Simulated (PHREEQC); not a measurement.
**Geothermal or formation water: an equilibrium model**

Synthetic water in mmol/kgw, 70 °C, pH 7.49, pe -0.9: Na 285; K 29.5; Ca 2.4; Mg 75.4; Cl 410; S(6) 37.8; Alkalinity (meq/kgw) 7.75; Si 0.183; Ba 0.02; B 0.812; Fe(2) 0.276.

Cl is adjusted to close the charge balance.
Valence states are taken as typed.

Computed with PHREEQC (ion-association model, phreeqc.dat).

```json
{
 "ionic_strength": "0.494 mol/kgw",
 "activity_of_water": "0.986",
 "specific_conductance": "78800 µS/cm",
 "density": "0.998 g/cm³"
}
```

```tsv
species	molality	activity	log γ
Cl-	0.387	0.243	-0.203
Na+	0.280	0.194	-0.159
Mg+2	0.0546	0.0142	-0.583
K+	0.0286	0.0178	-0.207
MgSO4	0.0193	0.0216	0.049
SO4-2	0.0130	0.00237	-0.739
HCO3-	0.00495	0.00333	-0.172
NaSO4-	0.00439	0.00295	-0.172
Ca+2	0.00210	0.000483	-0.638
```

Precipitation was switched off in this run. The solution is supersaturated, for example in Siderite, Barite, so a real one may precipitate; this is no full list. Away from 25 °C the constants follow the database's enthalpies or fits; those with neither stay at their 25 °C values.
